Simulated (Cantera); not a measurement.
A perfectly stirred reactor is fed with 5.69 % C₂H₄, 19.8 % O₂, 74.5 % N₂, equivalence ratio 0.86, at 5.00 bar; it is adiabatic with a 725 K inlet, and is followed from long to short residence time, starting on the burning branch (τ in s: 0.49, 0.18, 0.065, 0.024, 0.0087, 0.0032, 0.0012, 0.00042, 0.00015, 5.6e-05, 2e-05).

Cantera simulation using GRI-Mech 3.0 (53 species, 325 reactions); the numbers are that mechanism's predictions, not measurements. GRI-Mech 3.0 was tuned for natural gas; its chemistry of ethylene as a main component is partial and can be far from experiment.

Task: Predict: blow-out, bracketed by the residence times tried; x(C₂H₄) at τ = 0.490 s; x(O₂) at τ = 0.490 s; x(OH) at τ = 0.490 s; x(CH₂CO) at τ = 0.490 s; x(CH₃) at τ = 0.490 s; x(C₂H₄) at τ = 3.20 ms; x(O₂) at τ = 3.20 ms; x(OH) at τ = 3.20 ms; x(CH₂CO) at τ = 3.20 ms; x(CH₃) at τ = 3.20 ms.

Result: blow-out, bracketed by the residence times tried: burning at 20.0 µs, the shortest tried
x(C₂H₄) at τ = 0.490 s: 2.93e-8
x(O₂) at τ = 0.490 s: 0.0278
x(OH) at τ = 0.490 s: 0.00627
x(CH₂CO) at τ = 0.490 s: 6.33e-9
x(CH₃) at τ = 0.490 s: 4.81e-9
x(C₂H₄) at τ = 3.20 ms: 3.96e-6
x(O₂) at τ = 3.20 ms: 0.0309
x(OH) at τ = 3.20 ms: 0.00692
x(CH₂CO) at τ = 3.20 ms: 9.91e-7
x(CH₃) at τ = 3.20 ms: 6.60e-7
